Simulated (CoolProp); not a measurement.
A single-stage vapour-compression cycle with the fluid: evaporating at 306.15 K (dew point), condensing at 336.15 K (bubble point), superheat 2 K, subcooling 0 K, compressor efficiency 0.7, no pressure losses. The same conditions are run with several fluids, on thermodynamics alone (safety and materials aside).

Model: reference Helmholtz-energy equation of state of each fluid (cis-2-butene: Lemmon 2005; diethyl ether: Thol 2014; R21: Platzer 1990; R245ca: Zhou 2016; ethanol: Schroeder 2014; CH2F2 (R32): Tillner-Roth 1997), in CoolProp. The equations of Platzer and Polt are older, rougher fits.

```csv
fluid,cooling COP,pressure ratio,discharge temperature (K),refrigerating effect (kJ/kg),volumetric capacity (kJ/m³)
cis-2-butene,6.28,?,346.4,316,2060
diethyl ether,6.28,2.63,?,290,844
R21,6.44,2.38,361.4,194,1980
R245ca,6.21,2.65,339.2,159,1180
ethanol,6.63,4.32,388.5,836,187
CH2F2 (R32),5.05,2.02,364.0,188,?
```

Task: Complete the blanks.

Result: 
- cis-2-butene, pressure ratio: 2.27
- diethyl ether, discharge temperature (K): 338.7
- CH2F2 (R32), volumetric capacity (kJ/m³): 11000
